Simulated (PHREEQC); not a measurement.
Synthetic water in mmol/kgw, 65 °C, pH 7.1: Na 98.2; K 1.11; Ca 1.07; Mg 13.4; Cl 103; S(6) 14.8; Alkalinity (meq/kgw) 0.0494; Ba 0.02.

Valence states are taken as typed.

All values are PHREEQC results (Pitzer model, pitzer.dat), not measurements.

| quantity | before | after |
|---|---|---|
| ionic strength (mol/kgw) | 0.160 | 0.209 |
| HCO3- (mol/kgw) | 4.48e-5 | 4.51e-5 |
| CO2 (mol/kgw) | 5.04e-6 | 4.88e-6 |
| MgOH+ (mol/kgw) | 1.86e-6 | 1.62e-6 |
| MgCO3 (mol/kgw) | 1.69e-7 | 1.41e-7 |
| CO3-2 (mol/kgw) | 1.33e-7 | 1.40e-7 |
| SI of Gypsum (CaSO4:2H2O) | -1.37 | -1.47 |
| SI of Barite (BaSO4) | +1.77 | +1.66 |

Which change was made?
A) K from 1.11 to 3.33 mmol/kgw
B) Na from 98.2 to 196 mmol/kgw
C) pH from 7.1 to 7.6 at the same alkalinity
D) temperature from 65 to 60 °C at the same typed pH

B, Na from 98.2 to 196 mmol/kgw

No solid was allowed to form. Some of these states are supersaturated (in Barite, for instance). At this temperature some constants are extrapolated from 25 °C, and those without enthalpy data are left unchanged.
